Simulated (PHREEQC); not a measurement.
A PHREEQC input (ion-association model, phreeqc.dat):

```
SOLUTION 1
  temp 91
  units mg/L
  pH 5.78
  pe -0.9
  Na 3.13
  K 0.0898
  Ca 1.73
  Mg 0.92
  Cl 0.823
  S(6) 8.72 as SO4
  Alkalinity 5.66 as HCO3
  Ba 0.591
  Si 0.202 as SiO2
  Sr 0.163
END
USE solution 1
EQUILIBRIUM_PHASES 1
  Celestite 0 0
  Gypsum 0 0
  CO2(g) 2 10
END
```

The run finishes without an error or a warning.

Its last state differs from that of the intended input:

```
quantity                    as run  intended
------------------------  --------  --------
pH                            3.27      6.28
ionic strength (mol/kgw)   0.00101  0.000470
CO2 (mol/kgw)                0.842  0.000113
HCO3- (mol/kgw)           0.000667   9.23e-5
SO4-2 (mol/kgw)            7.01e-5   8.74e-5
MgSO4 (mol/kgw)            1.70e-6   2.33e-6
SI of Barite (BaSO4)         -0.21     -0.06
SI of Quartz (SiO2)          -2.28     -2.29
```

Question: One thing in the input isn't as intended. What explains the difference?

Answer: Several could match; the one computed here: The fault: the CO2 pressure typed with the wrong sign of its logarithm. The line should read `CO2(g) -2` where the input has `CO2(g) 2`.
